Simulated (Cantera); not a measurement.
Input: 1 mol acetone, 0.028 mol O2, 28 mol H2, at 2925 K and 29000 Pa.

These are equilibrium values from Cantera (NASA tables, ideal gas, pure condensed phases), not measurements of a reactor. Candidate condensed phases: C, C6H6, C7H8, C8H18, H2O; 110 gas species. The feed counts by its element totals alone. Rates play no part.

Base state: H2 0.744, H 0.200, CO 0.0296, C2H2 (acetylene) 0.0249, C2H 0.00103, C4H2 0.000348, C3 0.000262, C 6.90e-5 (mole fractions); condensed: gas only.

Q: What changes in the equilibrium state with this change: acetone replaced by C2H4?

A: 
| species | before | after |
|---|---|---|
| H2 | 0.744 | 0.767 |
| H | 0.200 | 0.203 |
| C2H2 (acetylene) | 0.0249 | 0.0265 |
| CO | 0.0296 | 0.00167 |
| C4H2 | 0.000348 | 0.000383 |
| CH4 | 1.11e-5 | 1.20e-5 |
| C2H2 (vinylidene) | 6.58e-5 | 7.01e-5 |
